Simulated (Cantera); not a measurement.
An adiabatic, constant-pressure homogeneous reactor starts with 2.22 % C3H8, 20.6 % O2, 70.1 % N2, 7.12 % H2O, at 1325 K and 0.849 atm.

Cantera simulation using GRI-Mech 3.0 (53 species, 325 reactions); the numbers are that mechanism's predictions, not measurements. GRI-Mech 3.0 was tuned for natural gas; its chemistry of propane as a main component is partial and can be far from experiment.

One state of this run: T (K) = 1324; x C3H8 = 0.0212; x O2 = 0.205; x H2O = 0.0715; x CH2 = 8.73e-9; x H2O2 = 2.77e-6; x CH2CO = 3.24e-6; x HCO = 1.81e-8. x: mole fraction; the columns are a selection and need not sum to one.

**Question.** Which value of t (s) does it belong to?
A) 3.80e-5
B) 0.000117
C) 0.0105
D) 4.00e-6

**Answer.** B, 0.000117
